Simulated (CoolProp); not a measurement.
A single-stage vapour-compression cycle with the fluid: evaporating at 297.15 K (dew point), condensing at 345.15 K (bubble point), superheat 5 K, subcooling 0 K, compressor efficiency 0.65, no pressure losses. The same conditions are run with several fluids, on thermodynamics alone (safety and materials aside).

Values from CoolProp's reference Helmholtz-energy equation of state of each fluid (isobutane: Bücker 2006; acetone: Lemmon 2006; n-perfluorobutane: Gao 2022; propane: Lemmon 2009; R236FA: Pan 2012; cyclohexane: Zhou 2014).

```csv
fluid,cooling COP,pressure ratio,discharge temperature (K),refrigerating effect (kJ/kg),volumetric capacity (kJ/m³)
isobutane,2.96,3.33,353.8,214,1850
acetone,3.52,5.77,391.7,436,304
n-perfluorobutane,2.06,3.72,345.1,35.5,955
propane,2.62,2.90,363.9,201,3920
R236FA,2.83,3.92,350.3,87.8,1530
cyclohexane,3.45,6.22,364.8,305,128
```

The compression ends wet for: n-perfluorobutane.
